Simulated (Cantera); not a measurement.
Feed: 1 mol Ti(NMe2)4, 1.2 mol NH3, 0.17 mol O2, at 1473.15 K and 10.0 mbar.

Equilibrium computed with Cantera from the NASA thermochemical tables; the gas is ideal and each condensed phase is pure. Candidate condensed phases: C, C6H6, C7H8, C8H18, H2O, Ti, TiC, TiN, TiO, TiO2, Ti2O3, Ti3O5, Ti4O7; 139 gas species. The feed counts by its element totals alone. TiC: taken at fixed stoichiometry. The numbers say what is thermodynamically allowed, not how fast it happens.

Base state: H2 0.824, N2 0.155, CO 0.0203, HCN 0.000312, H 0.000115, CH4 1.99e-5 (mole fractions); condensed: C(graphite) + TiC(s).

Problem. What changes in the equilibrium state with this change: temperature from 1473.15 K to 1950 K?

Solution. 
```tsv
species	before	after
H2	0.824	0.812
N2	0.155	0.152
CO	0.0203	0.0202
H	0.000115	0.0103
HCN	0.000312	0.00424
C2H2 (acetylene)	5.37e-6	0.000444
HNC	4.81e-6	0.000219
C(graphite), mol	6.65	6.57
TiC(s), mol	1.00	1.00
```

Problem. What changes in the equilibrium state with this change: temperature from 1473.15 K to 1025 K?

Solution. 
```
species             before     after
----------------  --------  --------
H2                   0.824     0.849
N2                   0.155     0.129
CO                  0.0203    0.0209
H                 0.000115   4.01e-8
H2O                3.50e-7   4.71e-5
HCN               0.000312   2.54e-6
CH4                1.99e-5  0.000530
C(graphite), mol      6.65      7.65
TiC(s), mol           1.00         0
TiN(s), mol              0      1.00
```
TiN: taken at fixed stoichiometry.

Problem. What changes in the equilibrium state with this change: temperature from 1473.15 K to 1998.15 K?

Solution. 
```tsv
species	before	after
H2	0.824	0.808
N2	0.155	0.151
CO	0.0203	0.0202
H	0.000115	0.0144
HCN	0.000312	0.00512
C2H2 (acetylene)	5.37e-6	0.000613
HNC	4.81e-6	0.000290
C(graphite), mol	6.65	6.55
TiC(s), mol	1.00	1.000
```
